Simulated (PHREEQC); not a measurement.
A solution holds 25 mmol/kgw Fe(NO3)3, at 20 °C. It is in equilibrium with CO2 at log p = -3.4 (atm). Otherwise closed; pH follows from the charge balance.

All values are PHREEQC results (ion-association model, wateq4f.dat), not measurements.

Task: Give the saturation index SI = log(IAP/K) of Goethite (FeOOH), Fe(OH)3(a) (Fe(OH)3), Hematite (Fe2O3), before anything precipitates. Which could form?

Result: Goethite +4.26; Fe(OH)3(a) -1.45; Hematite +10.51. Supersaturated: Goethite, Hematite. (pH 2.04.)

A positive SI says that a solid can form, not how fast.
